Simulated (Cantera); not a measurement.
A perfectly stirred reactor is fed with C₂H₄ : O₂ : N₂ = 0.027 : 0.023 : 1 (molar parts), equivalence ratio 3.5, at 6.20 bar; it is held at 1600 K, and followed from long to short residence time.

Detailed kinetics in Cantera: GRI-Mech 3.0 (53 species, 325 reactions). GRI-Mech 3.0 was tuned for natural gas; its chemistry of ethylene as a main component is partial and can be far from experiment. The temperature is held fixed by assumption; the heat of reaction is taken as removed at once.

### Question
Predict: x(C₂H₄) at τ = 0.500 s; x(O₂) at τ = 0.500 s; x(C₂H) at τ = 0.500 s; x(CO) at τ = 0.500 s; x(CO₂) at τ = 0.500 s; x(C₂H₄) at τ = 62.0 ms; x(O₂) at τ = 62.0 ms; x(C₂H) at τ = 62.0 ms; x(CO) at τ = 62.0 ms; x(CO₂) at τ = 62.0 ms.

### Answer
```json
{
  "x(C₂H₄) at τ = 0.500 s": "0.000223",
  "x(O₂) at τ = 0.500 s": "0.000140",
  "x(C₂H) at τ = 0.500 s": "9.36e-9",
  "x(CO) at τ = 0.500 s": "0.0209",
  "x(CO₂) at τ = 0.500 s": "0.00416",
  "x(C₂H₄) at τ = 62.0 ms": "0.000426",
  "x(O₂) at τ = 62.0 ms": "0.000494",
  "x(C₂H) at τ = 62.0 ms": "2.32e-8",
  "x(CO) at τ = 62.0 ms": "0.0194",
  "x(CO₂) at τ = 62.0 ms": "0.00389"
}
```
